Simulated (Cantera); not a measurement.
Standard-state values (1 bar) from the NASA 1993 polynomials, evaluated with Cantera. Values are per mole of reaction as written; species without (g) are pure solids or liquids, kept so even where they would boil at 1 bar.

2 N(g) + 12 LiOH ⇌ 6 Li₂O + 3 H₂O₂(g) + 2 NH₃(g), with ΔH° = 780.7 kJ and ΔS° = 494.1 J/K at 300 K.

How far is the shortcut ΔG° ≈ ΔH°(300 K) − T·ΔS°(300 K) from the full temperature-dependent value at 1148, 1223, 1298, 1373, 1448, 1523, 1598, 1673, 1748, 1823 K?


```tsv
T (K)	shortcut (kJ)	full (kJ)	difference (kJ)	difference in log10 K	condensed phases
1148	213.5	468.1	-254.6	11.58	LiOH(l), Li₂O(s)
1223	176.4	476.4	-300.0	12.81	LiOH(l), Li₂O(s)
1298	139.3	485.8	-346.4	13.94	LiOH(l), Li₂O(s)
1373	102.3	496.0	-393.8	14.98	LiOH(l), Li₂O(s)
1448	65.2	507.1	-441.8	15.94	LiOH(l), Li₂O(s)
1523	28.2	518.8	-490.6	16.83	LiOH(l), Li₂O(s)
1598	-8.9	531.1	-540.0	17.65	LiOH(l), Li₂O(s)
1673	-46.0	543.9	-589.9	18.42	LiOH(l), Li₂O(s)
1748	-83.0	557.3	-640.3	19.13	LiOH(l), Li₂O(s)
1823	-120.1	571.1	-691.2	19.80	LiOH(l), Li₂O(s)
```
The shortcut ignores heat capacities and the phase changes listed.
